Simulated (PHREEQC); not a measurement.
PHREEQC input (ion-association model, phreeqc.dat):

```
SOLUTION_MASTER_SPECIES
  Tma  Tma+  0  Tma  74.145  # tetramethylammonium, taken as a free cation
SOLUTION_SPECIES
  Tma+ = Tma+
    -log_k 0
    -gamma 4.0 0
SOLUTION 1
  temp 20
  units mol/kgw
  pH 7 charge
  K 0.18
  B 0.0016
  Cl 0.00028
  Tma 0.00028
  S(6) 0.025
END
```

Output (species under 1e-12 mol/kgw left out):

```
Initial solution 1.

-----------------------------Solution composition------------------------------

	Elements           Molality       Moles

	B                 1.600e-03   1.600e-03
	Cl                2.800e-04   2.800e-04
	K                 1.800e-01   1.800e-01
	S(6)              2.500e-02   2.500e-02
	Tma               2.800e-04   2.800e-04

----------------------------Description of solution----------------------------

                                       pH  =  13.128      Charge balance
                                       pe  =   4.000
    Specific Conductance (µS/cm,  20°C)  = 28741
                        Density (g/cm³)  =   1.00831
                               Volume (L)  =   1.00341
                        Activity of water  =   0.994
                 Ionic strength (mol/kgw)  =   1.932e-01
                       Mass of water (kg)  =   1.000e+00
                 Total alkalinity (eq/kg)  =   1.300e-01
                       Temperature (°C)  =  20.00
                  Electrical balance (eq)  =  -3.338e-10
 Percent error, 100*(Cat-|An|)/(Cat+|An|)  =  -0.00
                               Iterations  =  10
                                  Total H  = 1.111440e+02
                                  Total O  = 5.573942e+01

----------------------------Distribution of species----------------------------

                                               Log       Log       Log    mole V
   Species          Molality    Activity  Molality  Activity     Gamma  cm³/mol

   OH-             1.284e-01   9.136e-02    -0.891    -1.039    -0.148     -3.75
   H2O             5.551e+01   9.944e-01     1.744    -0.002     0.000     18.05
B             1.600e-03
   H2BO3-          1.600e-03   1.199e-03    -2.796    -2.921    -0.125     (0)
   H3BO3           1.630e-07   1.704e-07    -6.788    -6.769     0.019     38.83
Cl            2.800e-04
   Cl-             2.800e-04   2.016e-04    -3.553    -3.696    -0.143     18.27
K             1.800e-01
   K+              1.740e-01   1.246e-01    -0.760    -0.904    -0.145      9.16
   KSO4-           6.050e-03   4.536e-03    -2.218    -2.343    -0.125     34.33
S(6)          2.500e-02
   SO4-2           1.895e-02   5.662e-03    -1.722    -2.247    -0.525     15.27
   KSO4-           6.050e-03   4.536e-03    -2.218    -2.343    -0.125     34.33
Tma           2.800e-04
   Tma+            2.800e-04   2.024e-04    -3.553    -3.694    -0.141     (0)

------------------------------Saturation indices-------------------------------

  Phase               SI** log IAP   log K(293 K,   1 atm)

  H2(g)           -34.30    -37.38   -3.09  H2
  H2O(g)           -1.64     -0.00    1.63  H2O
  O2(g)           -16.40    -19.26   -2.85  O2
  Sylvite          -5.47     -4.60    0.87  KCl

**For a gas, SI = log10(fugacity). Fugacity = pressure * phi / 1 atm.
  For ideal gases, phi = 1.
```

No solid was allowed to form. Complexes and solids missing from the database can't appear. (CH3)4N+ isn't in the database: it is added as a free cation with an ion size of 4 Å. Rows of some solids may be left out of the saturation table. The pe isn't typed and stays at its default of 4, so the indices of metals, sulfur and redox gases mean little.
